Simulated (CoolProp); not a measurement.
A simple Rankine cycle with 1-butene: condensing at 319.15 K, boiler at 1.75 MPa, turbine inlet 522.1 K, turbine efficiency 0.85, pump efficiency 0.6, no recuperator. Each further row changes one setting.

Computed with CoolProp (reference Helmholtz-energy equation of state, Lemmon 2005). It is a short technical equation, of lower accuracy than the large ones.

| case | thermal efficiency (%) | net work (kJ/kg) | heat in (kJ/kg) | turbine exit temperature (K) | volume ratio over the turbine |
|---|---|---|---|---|---|
| as stated | 9.1 | 67.2 | 738 | 485.6 | 3.18 |
| condensing temperature 311.15 K | 10.5 | 79.5 | 757 | 479.5 | 3.91 |
| boiler pressure 1.22 MPa | 6.5 | 48.4 | 746 | 497.3 | 2.22 |
| turbine efficiency 0.75 | 8.0 | 58.9 | 738 | 489.3 | 3.21 |
